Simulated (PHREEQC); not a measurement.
1.3 mol of Quartz (SiO2) reacts with 1 kg of water at 25 °C by the database's rate law, with 3 m² per mol, salt factor 1. O2 is buffered at 0.21 atm. CO2 from the air is kept out. Precipitation was switched off in this run.

Base run: PHREEQC, ion-association model, phreeqc.dat. Each further column changes one thing. The table gives pH.

| time (s) | base | surface area ten times larger | temperature from 25 to 40 °C |
|---|---|---|---|
| 3.12e7 | 6.99 | 6.94 | 6.74 |
| 6.25e7 | 6.98 | 6.90 | 6.73 |
| 1.25e8 | 6.97 | 6.85 | 6.70 |
| 1.56e8 | 6.96 | 6.84 | 6.68 |
| 1.88e8 | 6.96 | 6.83 | 6.67 |
| 2.50e8 | 6.95 | 6.82 | 6.66 |
| 2.81e8 | 6.94 | 6.81 | 6.65 |
| 3.44e8 | 6.93 | 6.81 | 6.64 |
| 3.75e8 | 6.93 | 6.80 | 6.63 |
| 4.06e8 | 6.92 | 6.80 | 6.63 |
| 4.69e8 | 6.92 | 6.80 | 6.62 |
| 5.00e8 | 6.91 | 6.80 | 6.62 |

 Away from 25 °C the constants follow the database's enthalpies or fits; those with neither stay at their 25 °C values.
